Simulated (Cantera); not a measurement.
Predominance diagram of Mg at 877 °C against the partial pressures of O2 and Cl2 (log10, bar). Cantera with NASA thermochemical tables; ideal gases at 1 bar, condensed phases pure. Candidates: Mg(l), MgCl2(l), MgO(s). Only these pure phases compete in this equilibrium. Not in the tables: oxide halides.

Problem. Which phase is stable at these pairs, and which metal-bearing vapour leads over it? (-21.7, -20.6); (-11.7, -8.2); (-13.3, -5.2); (-1.7, -20.6); (0, -14.4); (-26.7, -5.2); (-30, -8.2)

Solution. 
```tsv
log p(O2)	log p(Cl2)	phase	chief vapour	log p (bar)
-21.7	-20.6	MgO(s)	Mg	-11.7
-11.7	-8.2	MgO(s)	MgCl2	-5.2
-13.3	-5.2	MgCl2(l)	MgCl2	-2.4
-1.7	-20.6	MgO(s)	MgO	-20.4
0	-14.4	MgO(s)	MgCl2	-17.3
-26.7	-5.2	MgCl2(l)	MgCl2	-2.4
-30	-8.2	MgCl2(l)	MgCl2	-2.4
```
